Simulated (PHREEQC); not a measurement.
PHREEQC input (ion-association model, phreeqc.dat):

```
SOLUTION 1
  temp 25
  units mol/kgw
  pH 7 charge
  F 0.28484
  Si 0.04314
  N(-3) 0.00028
  S(6) 0.11
  C(4) 1 CO2(g) -3.4
END
```

Output (species under 1e-10 mol/kgw left out):

```
Initial solution 1.

WARNING: Maximum iterations exceeded, 100

-----------------------------Solution composition------------------------------

	Elements           Molality       Moles

	C(4)              1.272e-05   1.272e-05  Equilibrium with CO2(g)
	F                 2.848e-01   2.848e-01
	N(-3)             2.800e-04   2.800e-04
	S(6)              1.100e-01   1.100e-01
	Si                4.314e-02   4.314e-02

----------------------------Description of solution----------------------------

                                       pH  =   0.777      Charge balance
                                       pe  =   4.000
    Specific Conductance (µS/cm,  25°C)  = 61967
                        Density (g/cm³)  =   1.00816
                               Volume (L)  =   1.00929
                        Activity of water  =   0.993
                 Ionic strength (mol/kgw)  =   2.722e-01
                       Mass of water (kg)  =   1.000e+00
                 Total alkalinity (eq/kg)  =  -5.046e-01
                       Total CO2 (mol/kg)  =   1.272e-05
                       Temperature (°C)  =  25.00
                  Electrical balance (eq)  =  -5.621e-11
 Percent error, 100*(Cat-|An|)/(Cat+|An|)  =  -0.00
                               Iterations  =  18 (119 overall)
                                  Total H  = 1.113456e+02
                                  Total O  = 5.594626e+01

----------------------------Distribution of species----------------------------

                                               Log       Log       Log    mole V
   Species          Molality    Activity  Molality  Activity     Gamma  cm³/mol

   H+              2.125e-01   1.670e-01    -0.673    -0.777    -0.105      0.00
   H2O             5.551e+01   9.933e-01     1.744    -0.003     0.000     18.07
C(4)          1.272e-05
   CO2             1.272e-05   1.355e-05    -4.895    -4.868     0.027     34.43
F             2.848e-01
   SiF6-2          4.313e-02   1.153e-02    -1.365    -1.938    -0.573     44.42
   HF              2.584e-02   2.751e-02    -1.588    -1.561     0.027     12.50
   F-              1.611e-04   1.099e-04    -3.793    -3.959    -0.166     -0.85
   HF2-            1.576e-05   1.160e-05    -4.803    -4.936    -0.133     22.52
N(-3)         2.800e-04
   NH4+            2.671e-04   1.739e-04    -3.573    -3.760    -0.186     18.29
   NH4SO4-         1.293e-05   9.515e-06    -4.888    -5.022    -0.133     38.73
S(6)          1.100e-01
   HSO4-           9.369e-02   6.894e-02    -1.028    -1.162    -0.133     40.72
   SO4-2           1.630e-02   4.247e-03    -1.788    -2.372    -0.584     16.36
   NH4SO4-         1.293e-05   9.515e-06    -4.888    -5.022    -0.133     38.73
Si            4.314e-02
   SiF6-2          4.313e-02   1.153e-02    -1.365    -1.938    -0.573     44.42
   H4SiO4          5.097e-06   5.427e-06    -5.293    -5.265     0.027     52.08

------------------------------Saturation indices-------------------------------

  Phase               SI** log IAP   log K(298 K,   1 atm)

  Chalcedony       -1.71     -5.26   -3.55  SiO2
  CO2(g)           -3.40     -4.87   -1.47  CO2	 Pressure   0.0 atm, phi 1.000
  H2(g)            -9.60    -12.70   -3.10  H2
  H2O(g)           -1.51     -0.00    1.50  H2O
  NH3(g)          -14.02    -12.23    1.80  NH3
  O2(g)           -64.08    -66.98   -2.89  O2
  Quartz           -1.28     -5.26   -3.98  SiO2
  SiO2(a)          -2.55     -5.26   -2.71  SiO2

**For a gas, SI = log10(fugacity). Fugacity = pressure * phi / 1 atm.
  For ideal gases, phi = 1.
```

Precipitation was switched off in this run. Complexes and solids missing from the database can't appear. SiF6-2 is the database's only silicon fluoride. Rows of some solids may be left out of the saturation table. The pe isn't typed and stays at its default of 4, so the indices of metals, sulfur and redox gases mean little. The printed conductance leaves out ions that have no diffusion coefficient in the database.
